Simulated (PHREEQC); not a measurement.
Part of a PHREEQC output (ion-association model, wateq4f.dat) (species under 1e-09 mol/kgw left out):

```
Initial solution 1.

-----------------------------Solution composition------------------------------

	Elements           Molality       Moles

	C(4)              2.900e-05   2.900e-05
	S(6)              2.800e-01   2.800e-01

----------------------------Description of solution----------------------------

                                       pH  =   0.617      Charge balance
                                       pe  =   4.000
                        Activity of water  =   0.990
                 Ionic strength (mol/kgw)  =   3.415e-01
                       Mass of water (kg)  =   1.000e+00
                 Total alkalinity (eq/kg)  =  -5.600e-01
                       Total CO2 (mol/kg)  =   2.900e-05
                       Temperature (°C)  =  25.00
                  Electrical balance (eq)  =   0.000e+00
 Percent error, 100*(Cat-|An|)/(Cat+|An|)  =   0.00
                               Iterations  =  14
                                  Total H  = 1.115724e+02
                                  Total O  = 5.662627e+01

----------------------------Distribution of species----------------------------

                                               Log       Log       Log    mole V
   Species          Molality    Activity  Molality  Activity     Gamma  cm³/mol

   H+              3.107e-01   2.416e-01    -0.508    -0.617    -0.109      0.00
   H2O             5.551e+01   9.900e-01     1.744    -0.004     0.000     18.07
C(4)          2.900e-05
   CO2             2.900e-05   3.137e-05    -4.538    -4.503     0.034     (0)
S(6)          2.800e-01
   HSO4-           2.493e-01   1.725e-01    -0.603    -0.763    -0.160     (0)
   SO4-2           3.075e-02   7.342e-03    -1.512    -2.134    -0.622     (0)

------------------------------Saturation indices-------------------------------

  Phase               SI** log IAP   log K(298 K,   1 atm)

  CO2(g)           -3.04     -4.50   -1.47  CO2
  H2(g)            -9.23    -12.38   -3.15  H2
  H2O(g)           -1.51     -0.00    1.51  H2O
  O2(g)           -64.73    -67.62   -2.89  O2

**For a gas, SI = log10(fugacity). Fugacity = pressure * phi / 1 atm.
  For ideal gases, phi = 1.
```

What share of the S does its main species hold, and what mean charge does dissolved S carry?

HSO4- holds 89 % of the S; over all its species the charge per S is -1.11.

No solid was allowed to form. Rows of some solids may be left out of the saturation table. The pe isn't typed and stays at its default of 4, so the indices of metals, sulfur and redox gases mean little.
